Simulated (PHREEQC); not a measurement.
K2CO3 is added in steps, without added water, to 1 kg of water holding 0.002 mol KH2PO4, 0.29 mol NaOH and 0.00011 mol NaCl, at 25 °C. O2 is buffered at 0.21 atm. CO2 from the air is kept out. Solids allowed: Halite, Nahcolite, Natron. Others were left out.

Base run: PHREEQC, ion-association model, wateq4f.dat. Each further column changes one thing. The table gives pH.

```csv
K2CO3 added (mol),base,Davies equation for every ion,Debye-Hückel limiting law,all activity coefficients set to 1
0,13.29,13.33,13.18,13.46
0.087,13.27,13.33,13.09,13.46
0.1305,13.26,13.33,13.05,13.46
0.2175,13.24,13.34,12.97,13.46
0.261,13.24,13.35,12.94,13.47
0.348,13.23,13.37,12.88,13.47
0.3915,13.22,13.38,12.85,13.47
0.4785,13.21,13.40,12.80,13.47
0.522,13.21,13.41,12.78,13.47
0.609,13.20,13.44,12.73,13.47
0.6525,13.20,13.45,12.71,13.47
0.7395,13.20,13.48,12.67,13.48
0.783,13.20,13.50,12.65,13.48
0.87,13.19,13.53,12.61,13.48
```

The ionic strength passes 0.7 mol/kgw, the rough limit of the ion-association models, in part of: base; Davies equation for every ion; Debye-Hückel limiting law; all activity coefficients set to 1. H3PO4, which wateq4f.dat lacks, is added to it with the constant of phreeqc.dat.
